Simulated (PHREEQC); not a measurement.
0.018 g of hydrous ferric oxide (600 m²/g; 0.2 weak and 0.005 strong sites per Fe, Dzombak-Morel constants, diffuse double layer) in 1 kg of water with 0.3 mol/kgw of an inert sodium salt and 9.5e-06 mol/kgw NaH2PO4 and 5e-08 mol/kgw NaAsO2, at 25 °C; the pH is set by adding NaOH or the inert anion's acid. No oxygen is let in. The system is closed to CO2. No solid was allowed to form.

Base run: PHREEQC, ion-association model, wateq4f.dat. Each further column changes one thing. The table gives P sorbed (%).

| pH | base | no electrostatic term (-no_edl) | background salt from 0.3 to 0.03 mol/kgw | oxide from 0.018 to 0.09 g/kgw | 9.1e-05 mol/kgw NaF added |
|---|---|---|---|---|---|
| 3 | 98.0 | 40.5 | 99.8 | 99.8 | 97.7 |
| 3.5 | 98.2 | 42.0 | 99.9 | 99.8 | 97.8 |
| 4.5 | 98.7 | 43.3 | 99.9 | 99.9 | 98.4 |
| 5 | 98.9 | 44.8 | 99.9 | 99.9 | 98.6 |
| 5.5 | 98.8 | 48.6 | 99.8 | 99.9 | 98.7 |
| 6.5 | 96.7 | 65.9 | 98.7 | 99.9 | 96.5 |
| 7 | 90.9 | 71.1 | 95.4 | 99.6 | 90.8 |
| 7.5 | 75.1 | 70.4 | 83.6 | 98.1 | 74.9 |
| 8.5 | 24.3 | 59.5 | 29.7 | 67.4 | 24.3 |
| 9 | 8.0 | 47.7 | 9.1 | 31.0 | 7.9 |
| 9.5 | 1.9 | 30.0 | 1.7 | 8.6 | 1.9 |
| 10.5 | 0.1 | 5.0 | 0.0 | 0.4 | 0.1 |
| 11 | 0.0 | 1.5 | 0.0 | 0.1 | 0.0 |

H3PO4, which wateq4f.dat lacks, is added to it with the constant of phreeqc.dat. The oxide is taken as insoluble; below pH 4 it would dissolve.
